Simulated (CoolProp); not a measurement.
A single-stage vapour-compression cycle with 1-butene: evaporating at 221.15 K (dew point), condensing at 261.15 K (bubble point), superheat 8 K, subcooling 5 K, compressor efficiency 0.75, no pressure losses. Each further row changes one setting.

Model: reference Helmholtz-energy equation of state, Lemmon 2005, in CoolProp. It is a short technical equation, of lower accuracy than the large ones.

| case | cooling COP | pressure ratio | discharge temperature (K) | refrigerating effect (kJ/kg) | volumetric capacity (kJ/m³) |
|---|---|---|---|---|---|
| as stated | 3.72 | 7.30 | 302.1 | 370 | 121 |
| evaporating temperature 226.15 K | ? | ? | 296.7 | 376 | ? |
| condensing temperature 256.15 K | 4.33 | 5.92 | ? | 381 | 125 |
| subcooling 10 K | ? | 7.30 | 302.1 | 381 | 125 |
| superheat 18 K | 3.70 | 7.30 | 312.9 | 383 | ? |
| compressor efficiency 0.65 | 3.23 | 7.30 | ? | 370 | 121 |

Fill in the missing entries.


- evaporating temperature 226.15 K, cooling COP: 4.43
- evaporating temperature 226.15 K, pressure ratio: 5.44
- evaporating temperature 226.15 K, volumetric capacity (kJ/m³): 162
- condensing temperature 256.15 K, discharge temperature (K): 294.3
- subcooling 10 K, cooling COP: 3.83
- superheat 18 K, volumetric capacity (kJ/m³): 120
- compressor efficiency 0.65, discharge temperature (K): 311.8
